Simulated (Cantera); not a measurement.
Input: 1 mol SiC, a varied amount of H2O, 9.8 mol H2, equilibrated at 0.100 bar.

Equilibrium computed with Cantera from the NASA thermochemical tables; the gas is ideal and each condensed phase is pure. Candidate condensed phases: C, C6H6, C7H8, C8H18, H2O, Si, SiC, SiO2; 123 gas species. Mutual solubility and eutectic melting of coexisting phases are not modelled. The tables hold silica as quartz up to 1696 K and as liquid above; real silica turns to tridymite and cristobalite and melts near 1996 K. Kinetics and transport are ignored.

Question: What condenses at these points (T in K, n(H2O) in mol): (1175, 0.044); (1250, 0.096); (1075, 0.015); (1100, 0.012); (1200, 0.026)?

Answer: 
| T (K) | n(H2O) in mol | condensed phases | Si condensed (%) |
|---|---|---|---|
| 1175 | 0.044 | SiC + SiO2 | 100.0 |
| 1250 | 0.096 | C + SiC + SiO2 | 100.0 |
| 1075 | 0.015 | SiC + SiO2 | 100.0 |
| 1100 | 0.012 | SiC + SiO2 | 100.0 |
| 1200 | 0.026 | SiC + SiO2 | 100.0 |
